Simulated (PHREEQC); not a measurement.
Part of a PHREEQC output (ion-association model, wateq4f.dat) (species under 1e-09 mol/kgw left out):

```
Initial solution 1.

-----------------------------Solution composition------------------------------

	Elements           Molality       Moles

	C(4)              8.200e-02   8.200e-02
	Li                2.150e-02   2.150e-02
	Na                1.640e-01   1.640e-01
	Si                1.700e-06   1.700e-06

----------------------------Description of solution----------------------------

                                       pH  =  12.356      Charge balance
                                       pe  =   4.000
                        Activity of water  =   0.996
                 Ionic strength (mol/kgw)  =   2.063e-01
                       Mass of water (kg)  =   1.000e+00
                 Total alkalinity (eq/kg)  =   1.855e-01
                       Total CO2 (mol/kg)  =   8.200e-02
                       Temperature (°C)  =  20.00
                  Electrical balance (eq)  =  -3.738e-14
 Percent error, 100*(Cat-|An|)/(Cat+|An|)  =  -0.00
                               Iterations  =  10
                                  Total H  = 1.110344e+02
                                  Total O  = 5.577395e+01

----------------------------Distribution of species----------------------------

                                               Log       Log       Log    mole V
   Species          Molality    Activity  Molality  Activity     Gamma  cm³/mol

   OH-             2.173e-02   1.535e-02    -1.663    -1.814    -0.151     (0)
   H2O             5.551e+01   9.956e-01     1.744    -0.002     0.000     18.05
C(4)          8.200e-02
   CO3-2           5.131e-02   1.588e-02    -1.290    -1.799    -0.509     (0)
   NaCO3-          3.046e-02   2.272e-02    -1.516    -1.644    -0.127     (0)
   HCO3-           2.226e-04   1.660e-04    -3.652    -3.780    -0.127     (0)
   NaHCO3          8.843e-06   9.274e-06    -5.053    -5.033     0.021     (0)
Li            2.150e-02
   Li+             2.150e-02   1.626e-02    -1.668    -1.789    -0.121     (0)
Na            1.640e-01
   Na+             1.335e-01   9.932e-02    -0.874    -1.003    -0.129     (0)
   NaCO3-          3.046e-02   2.272e-02    -1.516    -1.644    -0.127     (0)
   NaHCO3          8.843e-06   9.274e-06    -5.053    -5.033     0.021     (0)
Si            1.700e-06
   H3SiO4-         1.351e-06   9.695e-07    -5.869    -6.013    -0.144     (0)
   H2SiO4-2        3.460e-07   1.071e-07    -6.461    -6.970    -0.509     (0)
   H4SiO4          3.305e-09   3.466e-09    -8.481    -8.460     0.021     (0)

------------------------------Saturation indices-------------------------------

  Phase               SI** log IAP   log K(293 K,   1 atm)

  Chalcedony       -4.85     -8.46   -3.61  SiO2
  CO2(g)           -8.35     -9.75   -1.41  CO2
  Cristobalite     -4.80     -8.46   -3.66  SiO2
  H2(g)           -32.71    -35.84   -3.13  H2
  H2O(g)           -1.64     -0.00    1.64  H2O
  Nahcolite        -4.19     -4.78   -0.59  NaHCO3
  Natron           -2.32     -3.82   -1.51  Na2CO3:10H2O
  O2(g)           -19.49    -22.34   -2.85  O2
  Quartz           -4.40     -8.46   -4.06  SiO2
  Silicagel        -5.38     -8.46   -3.07  SiO2
  SiO2(a)          -5.70     -8.46   -2.75  SiO2
  Thermonatrite    -3.97     -3.81    0.16  Na2CO3:H2O
  Trona            -8.02     -8.59   -0.57  NaHCO3:Na2CO3:2H2O

**For a gas, SI = log10(fugacity). Fugacity = pressure * phi / 1 atm.
  For ideal gases, phi = 1.
```

What share of the C does its main species hold, and what mean charge does dissolved C carry?

CO3-2 holds 63 % of the C; over all its species the charge per C is -1.63.

Precipitation was switched off in this run. Complexes and solids missing from the database can't appear. Rows of some solids may be left out of the saturation table. The pe isn't typed and stays at its default of 4, so the indices of metals, sulfur and redox gases mean little.
